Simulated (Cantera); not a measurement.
Source: NASA polynomial tables (part measured, part estimated), evaluated in Cantera. Values are per mole of reaction as written; species without (g) are pure solids or liquids, kept so even where they would boil at 1 bar.

Q: Between 300 and 598 K, where is each reaction favourable under standard conditions?
- Ni3S2 + S → 3 NiS
- 2 NiS + S2(g) → 2 NiS2
- S2(g) + Ni3S4 → 3 NiS2

A: 
- Ni3S2 + S → 3 NiS: ΔG° is -45 kJ at 300 K and -41 kJ at 598 K; it stays negative (K > 1). ΔH° is -52 kJ and ΔS° -18 J/K at 598 K.
- 2 NiS + S2(g) → 2 NiS2: ΔG° is -158 kJ at 300 K and -103 kJ at 598 K; it stays negative (K > 1). ΔH° is -212 kJ and ΔS° -183 J/K at 598 K.
- S2(g) + Ni3S4 → 3 NiS2: ΔG° is -162 kJ at 300 K and -103 kJ at 598 K; it stays negative (K > 1). ΔH° is -221 kJ and ΔS° -197 J/K at 598 K.
